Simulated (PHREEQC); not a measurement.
0.087 mol of Pyrite (FeS2) reacts with 1 kg of water holding 0.00053 mol/kgw HCl at 25 °C by the database's rate law, with log area 1.3 (m² per mol), exponents 0.67, 0.5 (O2) and -0.11 (H+). Oxygen is held at 0.21 atm. CO2 from the air is kept out. Precipitation was switched off in this run.

Computed with PHREEQC (ion-association model, phreeqc.dat).

### Question
Predict dissolved Fe (mol/kgw), dissolved S (mol/kgw) at time (s) = 9000, 14300, 90000, 358000.

### Answer
```json
[
 {"time (s)": "9000", "dissolved Fe (mol/kgw)": "3.78e-6", "dissolved S (mol/kgw)": "7.56e-6"},
 {"time (s)": "14300", "dissolved Fe (mol/kgw)": "6.00e-6", "dissolved S (mol/kgw)": "1.20e-5"},
 {"time (s)": "90000", "dissolved Fe (mol/kgw)": "3.75e-5", "dissolved S (mol/kgw)": "7.50e-5"},
 {"time (s)": "358000", "dissolved Fe (mol/kgw)": "0.000147", "dissolved S (mol/kgw)": "0.000293"}
]
```

Along this series the solution becomes supersaturated in solids that the run did not let form, among them Hematite. Species that the database lacks are ignored.
